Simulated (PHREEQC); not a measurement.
PHREEQC input (ion-association model, wateq4f.dat):

```
SOLUTION 1
  temp 25
  units mol/kgw
  pH 7 charge
  N(5) 0.003
  Cu(2) 0.0015
  S(6) 0.0005
  B 1e-05
END
```

Output (species under 1e-08 mol/kgw left out):

```
Initial solution 1.

-----------------------------Solution composition------------------------------

	Elements           Molality       Moles

	B                 1.000e-05   1.000e-05
	Cu(2)             1.500e-03   1.500e-03
	N(5)              3.000e-03   3.000e-03
	S(6)              5.000e-04   5.000e-04

----------------------------Description of solution----------------------------

                                       pH  =   3.044      Charge balance
                                       pe  =   4.000
                        Activity of water  =   1.000
                 Ionic strength (mol/kgw)  =   5.688e-03
                       Mass of water (kg)  =   1.000e+00
                 Total alkalinity (eq/kg)  =  -1.000e-03
                       Temperature (°C)  =  25.00
                  Electrical balance (eq)  =   9.888e-14
 Percent error, 100*(Cat-|An|)/(Cat+|An|)  =   0.00
                               Iterations  =   8
                                  Total H  = 1.110135e+02
                                  Total O  = 5.551725e+01

----------------------------Distribution of species----------------------------

                                               Log       Log       Log    mole V
   Species          Molality    Activity  Molality  Activity     Gamma  cm³/mol

   H+              9.717e-04   9.038e-04    -3.012    -3.044    -0.031      0.00
   H2O             5.551e+01   9.999e-01     1.744    -0.000     0.000     18.07
B             1.000e-05
   H3BO3           1.000e-05   1.001e-05    -5.000    -4.999     0.001     (0)
Cu(2)         1.500e-03
   Cu+2            1.436e-03   1.055e-03    -2.843    -2.977    -0.134     (0)
   CuSO4           6.396e-05   6.404e-05    -4.194    -4.194     0.001     (0)
   CuOH+           1.265e-08   1.167e-08    -7.898    -7.933    -0.035     (0)
N(5)          3.000e-03
   NO3-            3.000e-03   2.763e-03    -2.523    -2.559    -0.036     (0)
S(6)          5.000e-04
   SO4-2           4.077e-04   2.973e-04    -3.390    -3.527    -0.137     (0)
   CuSO4           6.396e-05   6.404e-05    -4.194    -4.194     0.001     (0)
   HSO4-           2.830e-05   2.613e-05    -4.548    -4.583    -0.035     (0)

------------------------------Saturation indices-------------------------------

  Phase               SI** log IAP   log K(298 K,   1 atm)

  Antlerite        -8.57     -0.28    8.29  Cu3(OH)4SO4
  Brochantite     -12.51      2.83   15.34  Cu4(OH)6SO4
  Chalcanthite     -3.86     -6.50   -2.64  CuSO4:5H2O
  Cu(OH)2          -5.53      3.11    8.64  Cu(OH)2
  Cu2(OH)3NO3      -8.62      0.62    9.24  Cu2(OH)3NO3
  CuOCuSO4        -14.92     -3.39   11.53  CuO:CuSO4
  CuSO4            -9.51     -6.50    3.01  CuSO4
  H2(g)           -14.09    -17.24   -3.15  H2
  H2O(g)           -1.51     -0.00    1.51  H2O
  Langite         -13.96      2.83   16.79  Cu4(OH)6SO4:H2O
  O2(g)           -55.01    -57.90   -2.89  O2
  Tenorite         -4.51      3.11    7.62  CuO

**For a gas, SI = log10(fugacity). Fugacity = pressure * phi / 1 atm.
  For ideal gases, phi = 1.
```

Precipitation was switched off in this run. Complexes and solids missing from the database can't appear. Rows of some solids may be left out of the saturation table. The pe isn't typed and stays at its default of 4, so the indices of metals, sulfur and redox gases mean little.
